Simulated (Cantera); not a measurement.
Cantera with NASA thermochemical tables; ideal gases at 1 bar, condensed phases pure. Values are per mole of reaction as written; species without (g) are pure solids or liquids, kept so even where they would boil at 1 bar. ZrN: taken at fixed stoichiometry.

Zr + 2 N₂O(g) = ZrO₂(g) + 2 N₂(g), with ΔH° = -449.4 kJ and ΔS° = 178.1 J/K at 300 K.

**Question.** How far is the shortcut ΔG° ≈ ΔH°(300 K) − T·ΔS°(300 K) from the full temperature-dependent value at 1300, 1325, 1350, 1375, 1400, 1425, 1450 K?

**Answer.** 
```json
[
 {"T (K)": "1300", "shortcut (kJ)": "-680.9", "full (kJ)": "-673.2", "difference (kJ)": "-7.7", "difference in log10 K": "0.31", "condensed phases": "Zr(β)"},
 {"T (K)": "1325", "shortcut (kJ)": "-685.3", "full (kJ)": "-677.1", "difference (kJ)": "-8.2", "difference in log10 K": "0.32", "condensed phases": "Zr(β)"},
 {"T (K)": "1350", "shortcut (kJ)": "-689.8", "full (kJ)": "-681.1", "difference (kJ)": "-8.7", "difference in log10 K": "0.34", "condensed phases": "Zr(β)"},
 {"T (K)": "1375", "shortcut (kJ)": "-694.3", "full (kJ)": "-685.0", "difference (kJ)": "-9.2", "difference in log10 K": "0.35", "condensed phases": "Zr(β)"},
 {"T (K)": "1400", "shortcut (kJ)": "-698.7", "full (kJ)": "-688.9", "difference (kJ)": "-9.8", "difference in log10 K": "0.36", "condensed phases": "Zr(β)"},
 {"T (K)": "1425", "shortcut (kJ)": "-703.2", "full (kJ)": "-692.9", "difference (kJ)": "-10.3", "difference in log10 K": "0.38", "condensed phases": "Zr(β)"},
 {"T (K)": "1450", "shortcut (kJ)": "-707.6", "full (kJ)": "-696.8", "difference (kJ)": "-10.8", "difference in log10 K": "0.39", "condensed phases": "Zr(β)"}
]
```
The shortcut ignores heat capacities and the phase changes listed.
